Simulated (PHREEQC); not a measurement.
Part of a PHREEQC output (ion-association model, phreeqc.dat) (species under 1e-09 mol/kgw left out):

```
Initial solution 1.

-----------------------------Solution composition------------------------------

	Elements           Molality       Moles

	Ca                6.390e-03   6.390e-03
	Cl                5.400e-03   5.400e-03
	Cu(2)             7.220e-06   7.220e-06
	K                 1.180e-02   1.180e-02
	Li                4.380e-04   4.380e-04
	Mg                3.980e-03   3.980e-03
	Na                5.060e-03   5.060e-03
	S(6)              1.640e-02   1.640e-02
	Si                4.460e-04   4.460e-04
	Sr                1.600e-05   1.600e-05

----------------------------Description of solution----------------------------

                                       pH  =   3.520
                                       pe  =  12.100
    Specific Conductance (µS/cm,  80°C)  = 7950
                        Density (g/cm³)  =   0.97410
                               Volume (L)  =   1.02941
                        Activity of water  =   0.999
                 Ionic strength (mol/kgw)  =   4.382e-02
                       Mass of water (kg)  =   1.000e+00
                 Total alkalinity (eq/kg)  =  -1.041e-03
                       Temperature (°C)  =  80.00
                  Electrical balance (eq)  =   9.255e-04
 Percent error, 100*(Cat-|An|)/(Cat+|An|)  =   1.66
                               Iterations  =   6
                                  Total H  = 1.110153e+02
                                  Total O  = 5.557360e+01

----------------------------Distribution of species----------------------------

                                               Log       Log       Log    mole V
   Species          Molality    Activity  Molality  Activity     Gamma  cm³/mol

   H+              3.573e-04   3.020e-04    -3.447    -3.520    -0.073      0.00
   OH-             1.063e-09   8.529e-10    -8.973    -9.069    -0.096     -4.33
   H2O             5.551e+01   9.992e-01     1.744    -0.000     0.000     18.54
Ca            6.390e-03
   Ca+2            4.233e-03   1.908e-03    -2.373    -2.719    -0.346    -18.11
   CaSO4           2.142e-03   2.164e-03    -2.669    -2.665     0.004      8.66
   CaHSO4+         1.533e-05   1.243e-05    -4.814    -4.906    -0.091     (0)
Cl            5.400e-03
   Cl-             5.400e-03   4.345e-03    -2.268    -2.362    -0.094     17.63
   CuCl+           2.855e-07   2.304e-07    -6.544    -6.638    -0.093     -7.00
Cu(2)         7.220e-06
   Cu+2            4.391e-06   2.027e-06    -5.357    -5.693    -0.336    -27.58
   CuSO4           2.542e-06   2.568e-06    -5.595    -5.590     0.004     16.92
   CuCl+           2.855e-07   2.304e-07    -6.544    -6.638    -0.093     -7.00
K             1.180e-02
   K+              1.103e-02   8.860e-03    -1.957    -2.053    -0.095     10.15
   KSO4-           7.689e-04   6.301e-04    -3.114    -3.201    -0.086     34.15
Li            4.380e-04
   Li+             4.295e-04   3.540e-04    -3.367    -3.451    -0.084     -2.34
   LiSO4-          8.525e-06   6.956e-06    -5.069    -5.158    -0.088     (0)
Mg            3.980e-03
   MgSO4           2.447e-03   2.471e-03    -2.611    -2.607     0.004      7.00
   Mg+2            1.533e-03   7.083e-04    -2.814    -3.150    -0.335    -23.35
Na            5.060e-03
   Na+             4.912e-03   4.000e-03    -2.309    -2.398    -0.089      0.33
   NaSO4-          1.478e-04   1.211e-04    -3.830    -3.917    -0.086     10.91
O(0)          1.211e-08
   O2              6.054e-09   6.115e-09    -8.218    -8.214     0.004     33.17
S(6)          1.640e-02
   SO4-2           1.019e-02   4.501e-03    -1.992    -2.347    -0.355     16.10
   MgSO4           2.447e-03   2.471e-03    -2.611    -2.607     0.004      7.00
   CaSO4           2.142e-03   2.164e-03    -2.669    -2.665     0.004      8.66
   KSO4-           7.689e-04   6.301e-04    -3.114    -3.201    -0.086     34.15
   HSO4-           6.684e-04   5.416e-04    -3.175    -3.266    -0.091     41.54
   NaSO4-          1.478e-04   1.211e-04    -3.830    -3.917    -0.086     10.91
   CaHSO4+         1.533e-05   1.243e-05    -4.814    -4.906    -0.091     (0)
   LiSO4-          8.525e-06   6.956e-06    -5.069    -5.158    -0.088     (0)
   SrSO4           6.483e-06   6.548e-06    -5.188    -5.184     0.004     25.39
   CuSO4           2.542e-06   2.568e-06    -5.595    -5.590     0.004     16.92
Si            4.460e-04
   H4SiO4          4.460e-04   4.505e-04    -3.351    -3.346     0.004     49.37
   H3SiO4-         1.081e-09   8.726e-10    -8.966    -9.059    -0.093     27.64
Sr            1.600e-05
   Sr+2            9.517e-06   4.319e-06    -5.021    -5.365    -0.343    -18.43
   SrSO4           6.483e-06   6.548e-06    -5.188    -5.184     0.004     25.39

------------------------------Saturation indices-------------------------------

  Phase               SI** log IAP   log K(353 K,   1 atm)

  Celestite        -0.71     -7.71   -7.00  SrSO4
  Chalcedony       -0.33     -3.35   -3.01  SiO2
  Chrysotile      -21.43      4.98   26.41  Mg3Si2O5(OH)4
  Gypsum           -0.33     -5.07   -4.74  CaSO4:2H2O
  H2(g)           -31.46    -34.59   -3.13  H2
  H2O(g)           -0.33     -0.00    0.33  H2O
  Halite           -6.37     -4.76    1.61  NaCl
  O2(g)            -5.11     -8.21   -3.11  O2
  Quartz           -0.05     -3.35   -3.30  SiO2
  Sepiolite       -16.80     -2.26   14.54  Mg2Si3O7.5OH:3H2O
  Sepiolite(d)    -20.92     -2.26   18.66  Mg2Si3O7.5OH:3H2O
  SiO2(a)          -1.02     -3.35   -2.33  SiO2
  Sylvite          -5.55     -4.41    1.13  KCl
  Talc            -17.82     -1.71   16.11  Mg3Si4O10(OH)2

**For a gas, SI = log10(fugacity). Fugacity = pressure * phi / 1 atm.
  For ideal gases, phi = 1.
```

What share of the K does its main species hold, and what mean charge does dissolved K carry?

K+ holds 93 % of the K; over all its species the charge per K is 0.87.

Precipitation was switched off in this run. Away from 25 °C the constants follow the database's enthalpies or fits; those with neither stay at their 25 °C values. Rows of some solids may be left out of the saturation table. Solids whose constants lack an enthalpy keep their 25 °C log K in the table.
